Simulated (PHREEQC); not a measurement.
PHREEQC input (ion-association model, wateq4f.dat):

```
SOLUTION_SPECIES
  PO4-3 + 3H+ = H3PO4  # constants of phreeqc.dat
    -log_k 21.721
    -delta_h -10.1 kJ
SOLUTION 1
  temp 25
  units mol/kgw
  pH 7 charge
  P 0.0041
  K 0.0041
  F 0.059
  Na 0.059
END
```

Output (species under 1e-12 mol/kgw left out):

```
Initial solution 1.

-----------------------------Solution composition------------------------------

	Elements           Molality       Moles

	F                 5.900e-02   5.900e-02
	K                 4.100e-03   4.100e-03
	Na                5.900e-02   5.900e-02
	P                 4.100e-03   4.100e-03

----------------------------Description of solution----------------------------

                                       pH  =   5.625      Charge balance
                                       pe  =   4.000
                        Activity of water  =   0.998
                 Ionic strength (mol/kgw)  =   6.207e-02
                       Mass of water (kg)  =   1.000e+00
                 Total alkalinity (eq/kg)  =  -1.315e-19
                       Temperature (°C)  =  25.00
                  Electrical balance (eq)  =   5.533e-15
 Percent error, 100*(Cat-|An|)/(Cat+|An|)  =   0.00
                               Iterations  =   8
                                  Total H  = 1.110206e+02
                                  Total O  = 5.552262e+01

----------------------------Distribution of species----------------------------

                                               Log       Log       Log    mole V
   Species          Molality    Activity  Molality  Activity     Gamma  cm³/mol

   H+              2.809e-06   2.374e-06    -5.551    -5.625    -0.073      0.00
   OH-             5.283e-09   4.209e-09    -8.277    -8.376    -0.099     (0)
   H2O             5.551e+01   9.979e-01     1.744    -0.001     0.000     18.07
F             5.900e-02
   F-              5.755e-02   4.584e-02    -1.240    -1.339    -0.099     (0)
   NaF             1.218e-03   1.236e-03    -2.914    -2.908     0.006     (0)
   HF              1.609e-04   1.632e-04    -3.794    -3.787     0.006     (0)
   HF2-            3.603e-05   2.870e-05    -4.443    -4.542    -0.099     (0)
   H2F2            6.841e-08   6.940e-08    -7.165    -7.159     0.006     (0)
K             4.100e-03
   K+              4.099e-03   3.272e-03    -2.387    -2.485    -0.098     (0)
   KHPO4-          6.506e-07   5.311e-07    -6.187    -6.275    -0.088     (0)
Na            5.900e-02
   Na+             5.777e-02   4.684e-02    -1.238    -1.329    -0.091     (0)
   NaF             1.218e-03   1.236e-03    -2.914    -2.908     0.006     (0)
   NaHPO4-         9.313e-06   7.603e-06    -5.031    -5.119    -0.088     (0)
P             4.100e-03
   H2PO4-          3.898e-03   3.182e-03    -2.409    -2.497    -0.088     (0)
   HPO4-2          1.910e-04   8.324e-05    -3.719    -4.080    -0.361     (0)
   NaHPO4-         9.313e-06   7.603e-06    -5.031    -5.119    -0.088     (0)
   H3PO4           1.096e-06   1.112e-06    -5.960    -5.954     0.006     (0)
   KHPO4-          6.506e-07   5.311e-07    -6.187    -6.275    -0.088     (0)
   PO4-3           1.024e-10   1.581e-11    -9.990   -10.801    -0.812     (0)

------------------------------Saturation indices-------------------------------

  Phase               SI** log IAP   log K(298 K,   1 atm)

  H2(g)           -19.25    -22.40   -3.15  H2
  H2O(g)           -1.51     -0.00    1.51  H2O
  O2(g)           -44.69    -47.58   -2.89  O2

**For a gas, SI = log10(fugacity). Fugacity = pressure * phi / 1 atm.
  For ideal gases, phi = 1.
```

Precipitation was switched off in this run. Species that the database lacks are ignored. H3PO4, which wateq4f.dat lacks, is added to it with the constant of phreeqc.dat. Rows of some solids may be left out of the saturation table. The pe isn't typed and stays at its default of 4, so the indices of metals, sulfur and redox gases mean little.
